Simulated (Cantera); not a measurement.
A closed system holds: 1 mol Si, 0.58 mol NH₃, 1.2 mol CO, at 1552 °C and 1.95 Torr.

Equilibrium computed with Cantera from the NASA thermochemical tables; the gas is ideal and each condensed phase is pure. Candidate condensed phases: C, C₆H₆, C₇H₈, C₈H₁₈, H₂O, Si, SiC, SiO₂, Si₂N₂O, Si₃N₄; 151 gas species. The numbers say what is thermodynamically allowed, not how fast it happens.

Base state: H₂ 0.365, CO 0.296, SiO 0.211, N₂ 0.122, H 0.00522, Si 0.000516, HCN 0.000134, SiH 1.69e-5 (mole fractions); condensed: SiC(s).

Q: What changes in the equilibrium state with this change: pressure from 1.95 Torr to 29.3 Torr?

A: 
| species | before | after |
|---|---|---|
| H₂ | 0.365 | 0.394 |
| CO | 0.296 | 0.335 |
| SiO | 0.211 | 0.174 |
| N₂ | 0.122 | 0.0960 |
| Si | 0.000516 | 2.93e-5 |
| H₂O | 7.74e-7 | 1.21e-5 |
| SiH | 1.69e-5 | 3.86e-6 |
| H | 0.00522 | 0.00140 |
| HCN | 0.000134 | 0.000144 |
| SiC(s), mol | 0.499 | 0.461 |
| Si₂N₂O(s), mol | 0 | 0.0782 |
Mutual solubility and eutectic melting of coexisting phases are not modelled.
